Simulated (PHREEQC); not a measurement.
PHREEQC input (ion-association model, phreeqc.dat):

```
SOLUTION 1
  temp 25
  units mol/kgw
  pH 7 charge
  B 0.0052
  Na 0.0026
  Si 0.12
  F 0.72
  N(-3) 0.24
END
```

Output (species under 1e-10 mol/kgw left out):

```
Initial solution 1.

-----------------------------Solution composition------------------------------

	Elements           Molality       Moles

	B                 5.200e-03   5.200e-03
	F                 7.200e-01   7.200e-01
	N(-3)             2.400e-01   2.400e-01
	Na                2.600e-03   2.600e-03
	Si                1.200e-01   1.200e-01

----------------------------Description of solution----------------------------

                                       pH  =   3.632      Charge balance
                                       pe  =   4.000
    Specific Conductance (µS/cm,  25°C)  = 13627
                        Density (g/cm³)  =   1.00885
                               Volume (L)  =   1.01286
                        Activity of water  =   0.994
                 Ionic strength (mol/kgw)  =   3.603e-01
                       Mass of water (kg)  =   1.000e+00
                 Total alkalinity (eq/kg)  =  -4.774e-01
                       Temperature (°C)  =  25.00
                  Electrical balance (eq)  =   1.556e-12
 Percent error, 100*(Cat-|An|)/(Cat+|An|)  =   0.00
                               Iterations  =  13
                                  Total H  = 1.119936e+02
                                  Total O  = 5.552590e+01

----------------------------Distribution of species----------------------------

                                               Log       Log       Log    mole V
   Species          Molality    Activity  Molality  Activity     Gamma  cm³/mol

   H+              3.011e-04   2.335e-04    -3.521    -3.632    -0.110      0.00
   H2O             5.551e+01   9.936e-01     1.744    -0.003     0.000     18.07
B             5.200e-03
   H3BO3           2.608e-03   2.834e-03    -2.584    -2.548     0.036     39.23
   BF4-            1.614e-03   1.179e-03    -2.792    -2.928    -0.136     (0)
   BF2(OH)2-       5.043e-04   3.685e-04    -3.297    -3.434    -0.136     (0)
   BF3OH-          4.680e-04   3.420e-04    -3.330    -3.466    -0.136     (0)
   BF(OH)3-        5.560e-06   4.063e-06    -5.255    -5.391    -0.136     (0)
   H2BO3-          9.554e-09   6.983e-09    -8.020    -8.156    -0.136     (0)
F             7.200e-01
   SiF6-2          1.174e-01   2.838e-02    -0.930    -1.547    -0.617     44.72
   F-              5.465e-03   3.601e-03    -2.262    -2.444    -0.181     -0.78
   BF4-            1.614e-03   1.179e-03    -2.792    -2.928    -0.136     (0)
   HF              1.161e-03   1.261e-03    -2.935    -2.899     0.036     12.50
   BF2(OH)2-       5.043e-04   3.685e-04    -3.297    -3.434    -0.136     (0)
   BF3OH-          4.680e-04   3.420e-04    -3.330    -3.466    -0.136     (0)
   HF2-            2.385e-05   1.743e-05    -4.623    -4.759    -0.136     22.60
   BF(OH)3-        5.560e-06   4.063e-06    -5.255    -5.391    -0.136     (0)
   NaF             3.587e-06   3.897e-06    -5.445    -5.409     0.036      7.26
N(-3)         2.400e-01
   NH4+            2.400e-01   1.497e-01    -0.620    -0.825    -0.205     18.33
   NH3             3.362e-07   3.652e-07    -6.473    -6.437     0.036     24.42
Na            2.600e-03
   Na+             2.596e-03   1.880e-03    -2.586    -2.726    -0.140     -0.75
   NaF             3.587e-06   3.897e-06    -5.445    -5.409     0.036      7.26
Si            1.200e-01
   SiF6-2          1.174e-01   2.838e-02    -0.930    -1.547    -0.617     44.72
   H4SiO4          2.592e-03   2.816e-03    -2.586    -2.550     0.036     52.08
   H3SiO4-         2.637e-09   1.778e-09    -8.579    -8.750    -0.171     28.51

------------------------------Saturation indices-------------------------------

  Phase               SI** log IAP   log K(298 K,   1 atm)

  Chalcedony        1.01     -2.54   -3.55  SiO2
  H2(g)           -15.31    -18.41   -3.10  H2
  H2O(g)           -1.51     -0.00    1.50  H2O
  NH3(g)           -8.23     -6.44    1.80  NH3
  O2(g)           -52.67    -55.56   -2.89  O2
  Quartz            1.44     -2.54   -3.98  SiO2
  SiO2(a)           0.17     -2.54   -2.71  SiO2

**For a gas, SI = log10(fugacity). Fugacity = pressure * phi / 1 atm.
  For ideal gases, phi = 1.
```

This is a speciation only: nothing precipitates in the calculation. Examples of supersaturated solids here: SiO2(a), Quartz (slow to form). Others may be too. SiF6-2 is the database's only silicon fluoride. Real BF4- forms and hydrolyses slowly; the run takes it at equilibrium. Rows of some solids may be left out of the saturation table. The pe isn't typed and stays at its default of 4, so the indices of metals, sulfur and redox gases mean little. The printed conductance leaves out ions that have no diffusion coefficient in the database.
